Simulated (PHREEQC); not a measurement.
Part of a PHREEQC output (Pitzer model, pitzer.dat) (species under 1e-09 mol/kgw left out):

```
Initial solution 1.

-----------------------------Solution composition------------------------------

	Elements           Molality       Moles

	B                 4.400e-02   4.400e-02
	C(4)              2.548e-02   2.548e-02  Equilibrium with CO2(g)
	Na                2.200e-02   2.200e-02

----------------------------Description of solution----------------------------

                                       pH  =   7.094      Charge balance
                                       pe  =   4.000
    Specific Conductance (µS/cm,  20°C)  = 1656
                        Density (g/cm³)  =   1.00060
                               Volume (L)  =   1.00412
                        Activity of water  =   0.998
                 Ionic strength (mol/kgw)  =   2.202e-02
                       Mass of water (kg)  =   1.000e+00
                 Total alkalinity (eq/kg)  =   2.200e-02
                       Total CO2 (mol/kg)  =   2.548e-02
                       Temperature (°C)  =  20.00
                  Electrical balance (eq)  =   7.833e-11
 Percent error, 100*(Cat-|An|)/(Cat+|An|)  =   0.00
                               Iterations  =  10
                         Gamma iterations  =   3
                      Osmotic coefficient  =   0.98917
                         Density of water  =   0.99820
                                  Total H  = 1.111662e+02
                                  Total O  = 5.571103e+01

----------------------------Distribution of species----------------------------

                                                    MacInnes  MacInnes
                                MacInnes       Log       Log       Log    mole V
   Species          Molality    Activity  Molality  Activity     Gamma  cm³/mol

   OH-             9.910e-08   8.487e-08    -7.004    -7.071    -0.067     -4.20
   H+              9.848e-08   8.053e-08    -7.007    -7.094    -0.087      0.00
   H2O             5.551e+01   9.984e-01     1.744    -0.001     0.000     18.05
B             4.400e-02
   B(OH)3          4.352e-02   4.333e-02    -1.361    -1.363    -0.002     38.83
   B(OH)4-         3.660e-04   3.099e-04    -3.437    -3.509    -0.072     (0)
   B3O3(OH)4-      3.764e-05   3.006e-05    -4.424    -4.522    -0.098     (0)
   B4O5(OH)4-2     8.606e-08   4.013e-08    -7.065    -7.396    -0.331     (0)
C(4)          2.548e-02
   HCO3-           2.155e-02   2.063e-02    -1.666    -1.685    -0.019     24.48
   CO2             3.900e-03   3.914e-03    -2.409    -2.407     0.002     34.19
   CO3-2           2.100e-05   1.053e-05    -4.678    -4.977    -0.300     -3.90
Na            2.200e-02
   Na+             2.200e-02   2.013e-02    -1.658    -1.696    -0.039     -1.59

------------------------------Saturation indices-------------------------------

  Phase               SI** log IAP   log K(293 K,   1 atm)

  Borax            -7.12      5.34   12.46  Na2(B4O5(OH)4):8H2O
  Boric_acid,s     -1.33     -1.36   -0.03  B(OH)3
  CO2(g)           -1.00     -2.41   -1.41  CO2	 Pressure   0.1 atm, phi 0.999
  H2O(g)           -1.63     -0.00    1.63  H2O
  NaB5O8:5H2O      -7.31     -1.42    5.89  NaB5O8:5H2O
  NaBO2:4H2O       -5.54      4.03    9.57  NaBO2:4H2O
  Nahcolite        -3.03    -13.77  -10.74  NaHCO3
  Natron           -7.55     -8.38   -0.82  Na2CO3:10H2O
  Trona           -10.76    -22.14  -11.38  Na3H(CO3)2:2H2O

**For a gas, SI = log10(fugacity). Fugacity = pressure * phi / 1 atm.
  For ideal gases, phi = 1.
```

### Question
What share of the C does its main species hold, and what mean charge does dissolved C carry?

### Answer
HCO3- holds 85 % of the C; over all its species the charge per C is -0.85.

Precipitation was switched off in this run. Rows of some solids may be left out of the saturation table. The pe isn't typed and stays at its default of 4, so the indices of metals, sulfur and redox gases mean little.
